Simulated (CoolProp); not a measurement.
Properties of CF3OCH3 (HFE-143m) at several states.

The numbers come from the reference Helmholtz-energy equation of state, Akasaka 2012 in CoolProp.

```json
[
 {"T (°C)": "17.35", "p (kPa)": "2090", "phase": "liquid", "Z": "0.07694", "cv (kJ/(kg K))": "0.9717"},
 {"T (°C)": "81.95", "p (kPa)": "58.5", "phase": "gas", "Z": "0.9925", "cv (kJ/(kg K))": "0.9339"},
 {"T (°C)": "84.65", "p (kPa)": "402", "phase": "gas", "Z": "0.9487", "cv (kJ/(kg K))": "0.9533"},
 {"T (°C)": "43.25", "p (kPa)": "41.7", "phase": "gas", "Z": "0.9919", "cv (kJ/(kg K))": "0.8666"}
]
```
